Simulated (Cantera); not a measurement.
Charge: 1 mol acetone, 0.65 mol H2, held at 2652 °C and 0.133 bar.

Equilibrium computed with Cantera from the NASA thermochemical tables; the gas is ideal and each condensed phase is pure. Candidate condensed phases: C, C6H6, C7H8, C8H18, H2O; 110 gas species. The feed counts by its element totals alone. Kinetics and transport are ignored.

Base state: H2 0.533, H 0.249, CO 0.188, C2H2 (acetylene) 0.0265, C2H 0.00191, C3 0.00103, C4H2 0.000550, C 0.000183 (mole fractions); condensed: C(graphite).

Q: What changes in the equilibrium state with this change: pressure from 0.133 bar to 31.0 bar?

A: 
```csv
species,before,after
H2,0.533,0.728
CO,0.188,0.213
C2H2 (acetylene),0.0265,0.0362
H,0.249,0.0191
C2H4,3.79e-7,0.000165
C3H4 (propyne),4.80e-8,2.08e-5
CH4,3.20e-6,0.00139
H2O,1.33e-7,4.81e-5
C3,0.00103,4.43e-6
"C(graphite), mol",1.67,1.63
```
The ideal-gas law is rough above about 30 bar.

Q: What changes in the equilibrium state with this change: pressure from 0.133 bar to 57.0 Pa?

A: 
| species | before | after |
|---|---|---|
| H | 0.249 | 0.770 |
| CO | 0.188 | 0.112 |
| C3 | 0.00103 | 0.0572 |
| H2 | 0.533 | 0.0218 |
| C | 0.000183 | 0.0265 |
| C2H2 (acetylene) | 0.0265 | 0.000415 |
| CH3 | 2.42e-5 | 8.09e-9 |
| C6H2 | 1.21e-5 | 2.78e-8 |
| C4H2 | 0.000550 | 3.30e-6 |
| C(graphite), mol | 1.67 | 0 |
